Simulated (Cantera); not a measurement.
Input: 1 mol FeS, a varied amount of H2, 0.75 mol H2O, held at 2.20 mbar.

These are equilibrium values from Cantera (NASA tables, ideal gas, pure condensed phases), not measurements of a reactor. Candidate condensed phases: Fe, FeO, Fe(OH)2, Fe(OH)3, FeS, FeSO4, FeS2, Fe2O3, Fe2(SO4)3, Fe3O4, H2O, H2SO4, S; 22 gas species. Metal and sulfide melt together well below either melting point, which pure phases cannot show. Mutual solubility and eutectic melting of coexisting phases are not modelled. FeS: taken at fixed stoichiometry. Kinetics and transport are ignored.

### Question
What condenses at these points (T in K, n(H2) in mol): (1475, 160); (1175, 89); (1625, 89); (1925, 560); (1925, 89); (1025, 48)?

### Answer
| T (K) | n(H2) in mol | condensed phases | Fe condensed (%) |
|---|---|---|---|
| 1475 | 160 | Fe | 99.4 |
| 1175 | 89 | Fe + FeS | 100.0 |
| 1625 | 89 | Fe | 92.9 |
| 1925 | 560 | gas only | 0.0 |
| 1925 | 89 | gas only | 0.0 |
| 1025 | 48 | Fe + FeS | 100.0 |
